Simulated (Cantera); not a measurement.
Cantera with NASA thermochemical tables; ideal gases at 1 bar, condensed phases pure. Values are per mole of reaction as written; species without (g) are pure solids or liquids, kept so even where they would boil at 1 bar.

### Question
Between 300 and 675 K, where is each reaction favourable under standard conditions?
- 3 N2(g) + 12 H2(g) + 2 BCl3(g) = 2 B + 6 NH4Cl

### Answer
- 3 N2(g) + 12 H2(g) + 2 BCl3(g) = 2 B + 6 NH4Cl: ΔG° is -439 kJ at 300 K and 347 kJ at 675 K; it changes sign between 475 and 525 K. ΔH° is -1041 kJ and ΔS° -2056 J/K at 675 K.
